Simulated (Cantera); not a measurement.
Cantera with NASA thermochemical tables; ideal gases at 1 bar, condensed phases pure. Values are per mole of reaction as written; species without (g) are pure solids or liquids, kept so even where they would boil at 1 bar. VO: taken at fixed stoichiometry.

2 VO + H2O(g) → V2O3 + H2(g)

```json
[
 {"T (K)": "300", "ΔH° (kJ)": "-113.4", "ΔS° (J/K)": "-38.1", "ΔG° (kJ)": "-102.0", "log10 K": "17.75", "condensed phases": "VO(s), V2O3(s)"},
 {"T (K)": "925", "ΔH° (kJ)": "-106.1", "ΔS° (J/K)": "-24.6", "ΔG° (kJ)": "-83.4", "log10 K": "4.71", "condensed phases": "VO(s), V2O3(s)"},
 {"T (K)": "1125", "ΔH° (kJ)": "…", "ΔS° (J/K)": "…", "ΔG° (kJ)": "…", "log10 K": "…", "condensed phases": "VO(s), V2O3(s)"},
 {"T (K)": "1325", "ΔH° (kJ)": "-104.3", "ΔS° (J/K)": "-22.9", "ΔG° (kJ)": "-74.0", "log10 K": "2.92", "condensed phases": "VO(s), V2O3(s)"},
 {"T (K)": "1525", "ΔH° (kJ)": "…", "ΔS° (J/K)": "…", "ΔG° (kJ)": "…", "log10 K": "…", "condensed phases": "VO(s), V2O3(s)"},
 {"T (K)": "1725", "ΔH° (kJ)": "-103.8", "ΔS° (J/K)": "-22.5", "ΔG° (kJ)": "-64.9", "log10 K": "1.97", "condensed phases": "VO(s), V2O3(s)"},
 {"T (K)": "1925", "ΔH° (kJ)": "-103.7", "ΔS° (J/K)": "-22.5", "ΔG° (kJ)": "-60.4", "log10 K": "1.64", "condensed phases": "VO(s), V2O3(s)"},
 {"T (K)": "2125", "ΔH° (kJ)": "-210.6", "ΔS° (J/K)": "-74.3", "ΔG° (kJ)": "-52.7", "log10 K": "1.29", "condensed phases": "VO(l), V2O3(s)"},
 {"T (K)": "2325", "ΔH° (kJ)": "-204.0", "ΔS° (J/K)": "-71.3", "ΔG° (kJ)": "-38.1", "log10 K": "0.86", "condensed phases": "VO(l), V2O3(s)"},
 {"T (K)": "2525", "ΔH° (kJ)": "-84.0", "ΔS° (J/K)": "-20.1", "ΔG° (kJ)": "-33.2", "log10 K": "0.69", "condensed phases": "VO(l), V2O3(l)"},
 {"T (K)": "2725", "ΔH° (kJ)": "-81.5", "ΔS° (J/K)": "-19.2", "ΔG° (kJ)": "-29.3", "log10 K": "0.56", "condensed phases": "VO(l), V2O3(l)"}
]
```

### Question
Fill in the missing entries.

### Answer

- 1125, ΔH° (kJ): -105.0
- 1125, ΔS° (J/K): -23.5
- 1125, ΔG° (kJ): -78.6
- 1125, log10 K: 3.65
- 1525, ΔH° (kJ): -104.0
- 1525, ΔS° (J/K): -22.7
- 1525, ΔG° (kJ): -69.4
- 1525, log10 K: 2.38
